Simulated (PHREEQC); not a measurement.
Dissolve 0.057 mol/kgw H3AsO3, 0.0027 mol/kgw NaHCO3, 0.00039 mol/kgw CaCl2 and 0.017 mol/kgw ZnSO4 at 25 °C. Closed to the air; pH follows from the charge balance.

Computed with PHREEQC (ion-association model, wateq4f.dat).

Task: Give the saturation index SI = log(IAP/K) of Zn4(OH)6SO4 (Zn4(OH)6SO4), Zn5(OH)8Cl2 (Zn5(OH)8Cl2), Arsenolite (As2O3), Goslarite (ZnSO4:7H2O), Gypsum (CaSO4:2H2O), ZnCO3:H2O (ZnCO3:H2O), before anything precipitates. Which could form?

Result: Zn4(OH)6SO4 +0.08; Zn5(OH)8Cl2 -3.08; Arsenolite -1.10; Goslarite -2.66; Gypsum -1.62; ZnCO3:H2O +1.30. Supersaturated: Zn4(OH)6SO4, ZnCO3:H2O. (pH 6.67.)
